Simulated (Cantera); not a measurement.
Predominance diagram of B at 927 °C against the partial pressures of O2 and N2 (log10, bar). Source: NASA polynomial tables (part measured, part estimated), evaluated in Cantera. Candidates: B(s), BN(s), B2O3(l). Only these pure phases compete in this equilibrium. 

```
log p(N2) \ log p(O2)
        columns: -25, -23.8, -22.5, -21.2, -20, -18.8, -17.5, -16.2, -15, -13.8, -12.5, -11.2, -10, -8.8, -7.5, -6.2, -5, -3.8, -2.5, -1.2, 0
      0  A A A A A B B B B B B B B B B B B B B B B
   -1.3  A A A A B B B B B B B B B B B B B B B B B
   -2.6  A A A B B B B B B B B B B B B B B B B B B
   -3.9  A A A B B B B B B B B B B B B B B B B B B
   -5.2  A A B B B B B B B B B B B B B B B B B B B
   -6.5  A B B B B B B B B B B B B B B B B B B B B
   -7.8  B B B B B B B B B B B B B B B B B B B B B
   -9.1  B B B B B B B B B B B B B B B B B B B B B
  -10.4  B B B B B B B B B B B B B B B B B B B B B
  -11.7  B B B B B B B B B B B B B B B B B B B B B
    -13  B B B B B B B B B B B B B B B B B B B B B
```

A: BN(s); B: B2O3(l).
